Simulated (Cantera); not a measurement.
## Ignition delay

Mixture: C2H4 : O2 : N2 = 1 : 1.67 : 11 (molar parts), equivalence ratio 1.8, at 7500 Torr, adiabatic and at constant volume. Ignition delay is the time to a rise of 400 K.

Detailed kinetics in Cantera: GRI-Mech 3.0 (53 species, 325 reactions). GRI-Mech 3.0 was tuned for natural gas; its chemistry of ethylene as a main component is partial and can be far from experiment.

```tsv
T0 (K)	delay (ms)
1148	4.42
1223	0.643
1298	0.111
1373	0.0252
1448	0.00920
1523	0.00502
1598	0.00331
1673	0.00241
1748	0.00186
```

```yaml
apparent activation energy between 1598 and 1748 K: 89 kJ/mol
```
